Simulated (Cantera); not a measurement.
Feed: 1 mol C₂H₄, 0.085 mol O₂, 0.34 mol N₂, at 2075 K and 0.130 bar.

Method: chemical equilibrium by Gibbs-energy minimisation in Cantera with the NASA 1993 tables (ideal gas, pure condensed phases). Candidate condensed phases: C, C₆H₆, C₇H₈, C₈H₁₈, H₂O; 136 gas species. Equilibrium is a limit: real reactors are often held back by kinetics, nucleation or transport.

Base state: H₂ 0.787, N₂ 0.132, CO 0.0675, H 0.00655, HCN 0.00631, C₂H₂ (acetylene) 0.000976, HNC 0.000409, CH₄ 2.82e-5 (mole fractions); condensed: C(graphite).

**Question.** What changes in the equilibrium state with this change: pressure from 0.130 bar to 0.0100 bar?

**Answer.** 
| species | before | after |
|---|---|---|
| H₂ | 0.787 | 0.772 |
| N₂ | 0.132 | 0.131 |
| CO | 0.0675 | 0.0669 |
| H | 0.00655 | 0.0234 |
| CH₄ | 2.82e-5 | 2.09e-6 |
| C₂H₂ (acetylene) | 0.000976 | 0.000957 |
| HNC | 0.000409 | 0.000403 |
| HCN | 0.00631 | 0.00622 |
| C(graphite), mol | 1.81 | 1.81 |
